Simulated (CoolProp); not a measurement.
Model: reference Helmholtz-energy equation of state, Akasaka 2012, in CoolProp.

**Question.** Give the vapour pressure (MPa), liquid density (kg/m³), vapour density (kg/m³), enthalpy of vaporisation (kJ/kg) of saturated CF3OCH3 (HFE-143m) at 331 K.

**Answer.** 
| T (K) | p (MPa) | liquid density (kg/m³) | vapour density (kg/m³) | enthalpy of vaporisation (kJ/kg) |
|---|---|---|---|---|
| 331 | 1.36 | 967 | 68.2 | 144 |
